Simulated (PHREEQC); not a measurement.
PHREEQC input (ion-association model, wateq4f.dat):

```
SOLUTION 1
  temp 25
  units mol/kgw
  pH 7 charge
  As(5) 0.00042
  Na 0.00084
  Cl 0.26
  Ca 0.13
END
```

Output (species under 1e-08 mol/kgw left out):

```
Initial solution 1.

-----------------------------Solution composition------------------------------

	Elements           Molality       Moles

	As(5)             4.200e-04   4.200e-04
	Ca                1.300e-01   1.300e-01
	Cl                2.600e-01   2.600e-01
	Na                8.400e-04   8.400e-04

----------------------------Description of solution----------------------------

                                       pH  =   8.460      Charge balance
                                       pe  =   4.000
                        Activity of water  =   0.993
                 Ionic strength (mol/kgw)  =   3.912e-01
                       Mass of water (kg)  =   1.000e+00
                 Total alkalinity (eq/kg)  =   4.200e-04
                       Temperature (°C)  =  25.00
                  Electrical balance (eq)  =  -2.367e-16
 Percent error, 100*(Cat-|An|)/(Cat+|An|)  =  -0.00
                               Iterations  =   6
                                  Total H  = 1.110129e+02
                                  Total O  = 5.550790e+01

----------------------------Distribution of species----------------------------

                                               Log       Log       Log    mole V
   Species          Molality    Activity  Molality  Activity     Gamma  cm³/mol

   OH-             4.401e-06   2.871e-06    -5.356    -5.542    -0.186     (0)
   H2O             5.551e+01   9.933e-01     1.744    -0.003     0.000     18.07
As(5)         4.200e-04
   HAsO4-2         4.107e-04   1.169e-04    -3.386    -3.932    -0.546     (0)
   H2AsO4-         8.015e-06   5.855e-06    -5.096    -5.233    -0.136     (0)
   AsO4-3          1.276e-06   7.558e-08    -5.894    -7.122    -1.228     (0)
Ca            1.300e-01
   Ca+2            1.300e-01   3.540e-02    -0.886    -1.451    -0.565     (0)
   CaOH+           2.341e-06   1.685e-06    -5.631    -5.773    -0.143     (0)
Cl            2.600e-01
   Cl-             2.600e-01   1.719e-01    -0.585    -0.765    -0.180     (0)
Na            8.400e-04
   Na+             8.400e-04   6.005e-04    -3.076    -3.221    -0.146     (0)

------------------------------Saturation indices-------------------------------

  Phase               SI** log IAP   log K(298 K,   1 atm)

  As2O5(cr)       -31.01    -22.78    8.23  As2O5
  Ca3(AsO4)2:4w     0.30    -18.61  -18.91  Ca3(AsO4)2:4H2O
  H2(g)           -24.92    -28.07   -3.15  H2
  H2O(g)           -1.51     -0.00    1.51  H2O
  Halite           -5.57     -3.99    1.58  NaCl
  O2(g)           -33.35    -36.24   -2.89  O2
  Portlandite      -7.34     15.46   22.80  Ca(OH)2

**For a gas, SI = log10(fugacity). Fugacity = pressure * phi / 1 atm.
  For ideal gases, phi = 1.
```

Precipitation was switched off in this run. Saturation is exceeded, for instance for Ca3(AsO4)2:4w; the values hold only as long as no solid forms. Complexes and solids missing from the database can't appear. The database has no arsenate complexes of Ca. Rows of some solids may be left out of the saturation table. The pe isn't typed and stays at its default of 4, so the indices of metals, sulfur and redox gases mean little.
